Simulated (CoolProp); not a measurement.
The fluid at 293.15 K and 2.57 MPa expands adiabatically to 0.23 MPa with isentropic efficiency 0.9. The same conditions are run with several fluids, on thermodynamics alone (safety and materials aside).

Model: reference Helmholtz-energy equation of state of each fluid (CHF3 (R23): Penoncello 2003; fluorine: de Reuck 1990; nitrogen: Span 2000; C2F6 (R116): Lemmon 2006; CF4 (R14): Platzer 1990), in CoolProp. The equations of Platzer and Polt are older, rougher fits.

```
fluid        work (kJ/kg)  final temperature (K)                       final phase  final density (kg/m³)
-----------  ------------  ---------------------  --------------------------------  ---------------------
CHF3 (R23)              …                  206.6  two-phase, vapour fraction 0.924                   10.9
fluorine              100                      …                               gas                      …
nitrogen              134                  159.9                               gas                      …
C2F6 (R116)          26.3                      …                               gas                   18.4
CF4 (R14)            46.3                  203.4                               gas                      …
```

Question: Fill in the missing entries.

Answer: 
- CHF3 (R23), work (kJ/kg): 50.2
- fluorine, final temperature (K): 163.1
- fluorine, final density (kg/m³): 6.51
- nitrogen, final density (kg/m³): 4.90
- C2F6 (R116), final temperature (K): 222.8
- CF4 (R14), final density (kg/m³): 12.3
